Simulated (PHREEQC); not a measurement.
Solution (25 °C): 3.5 mmol/kgw HNO3, 50 mmol/kgw Al(NO3)3 and 0.061 mmol/kgw CO2. Closed to the air; pH follows from the charge balance.

Equilibrium calculation in PHREEQC: ion-association model, phreeqc.dat.

Task: Give the saturation index SI = log(IAP/K) of Al(OH)3(a) (Al(OH)3), Gibbsite (Al(OH)3), before anything precipitates. Which could form?

Result: Al(OH)3(a) -5.41; Gibbsite -2.72. All of them are undersaturated. (pH 2.55.)
